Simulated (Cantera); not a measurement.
Predominance diagram of Ti at 1577 °C against the partial pressures of O2 and CO (log10, bar). Standard-state values (1 bar) from the NASA 1993 polynomials, evaluated with Cantera. Candidates: Ti(β), TiC(s), TiO(s), TiO2(rutile), Ti2O3(s), Ti3O5(s), Ti4O7(s). Only these pure phases compete in this equilibrium. TiC, TiO: taken at fixed stoichiometry. Not in the tables: Magnéli phases beyond Ti4O7, TiC-TiO solid solutions.

Task: Which phase is stable at these pairs, and which metal-bearing vapour leads over it? (-15, -0.6); (-16.5, -1.8); (-7.5, -6.4); (-18, -5.2); (-16.5, -5.8); (-19.5, -5.2); (-18, -5.8)

Result: 
```
log p(O2)  log p(CO)         phase  chief vapour  log p (bar)
---------  ---------  ------------  ------------  -----------
-15             -0.6        TiC(s)           TiO         -8.0
-16.5           -1.8        TiC(s)           TiO         -8.3
-7.5            -6.4  TiO2(rutile)          TiO2         -8.0
-18             -5.2        TiO(s)           TiO         -7.3
-16.5           -5.8        TiO(s)           TiO         -7.3
-19.5           -5.2        TiC(s)            Ti         -7.3
-18             -5.8        TiO(s)           TiO         -7.3
```
